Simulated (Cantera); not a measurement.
Standard-state values (1 bar) from the NASA 1993 polynomials, evaluated with Cantera. Values are per mole of reaction as written; species without (g) are pure solids or liquids, kept so even where they would boil at 1 bar.

**Question.** Between 300 and 1998 K, where is each reaction favourable under standard conditions?
- 2 N2O(g) + 3 Al = NO2(g) + 3 AlN

**Answer.** 
- 2 N2O(g) + 3 Al = NO2(g) + 3 AlN: ΔG° is -1016 kJ at 300 K and -579 kJ at 1998 K; it stays negative (K > 1). ΔH° is -1127 kJ and ΔS° -274 J/K at 1998 K.
